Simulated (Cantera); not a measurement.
**Ignition delay**

Mixture: 5.38 % C2H4, 19.9 % O2, 74.7 % N2, equivalence ratio 0.81, at 100000 Pa, adiabatic and at constant volume. Ignition delay is the time to a rise of 400 K.

Detailed kinetics in Cantera: GRI-Mech 3.0 (53 species, 325 reactions). GRI-Mech 3.0 was tuned for natural gas; its chemistry of ethylene as a main component is partial and can be far from experiment.

| T0 (K) | delay (ms) |
|---|---|
| 1200 | 0.378 |
| 1275 | 0.131 |
| 1350 | 0.0713 |
| 1425 | 0.0461 |
| 1500 | 0.0325 |
| 1575 | 0.0242 |
| 1650 | 0.0187 |

```json
{
  "apparent activation energy between 1500 and 1650 K": "76 kJ/mol"
}
```
